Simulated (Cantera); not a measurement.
Source: NASA polynomial tables (part measured, part estimated), evaluated in Cantera. Values are per mole of reaction as written; species without (g) are pure solids or liquids, kept so even where they would boil at 1 bar.

3 Sr(OH)₂ ⇌ 3 H₂O(g) + O₃(g) + 3 Sr

```tsv
T (K)	ΔH° (kJ)	ΔS° (J/K)	ΔG° (kJ)	log10 K
1375	?	?	?	?
1525	2111.9	435.4	1448.0	-49.59
1675	?	?	?	?
1825	2065.9	407.8	1321.7	-37.83
1975	2044.4	396.5	1261.4	-33.36
2125	?	?	?	?
```

**Question.** What belongs in the gaps?

**Answer.** 
- 1375, ΔH° (kJ): 2136.5
- 1375, ΔS° (J/K): 452.4
- 1375, ΔG° (kJ): 1514.5
- 1375, log10 K: -57.53
- 1675, ΔH° (kJ): 2088.4
- 1675, ΔS° (J/K): 420.7
- 1675, ΔG° (kJ): 1383.8
- 1675, log10 K: -43.15
- 2125, ΔH° (kJ): 2024.0
- 2125, ΔS° (J/K): 386.5
- 2125, ΔG° (kJ): 1202.7
- 2125, log10 K: -29.56
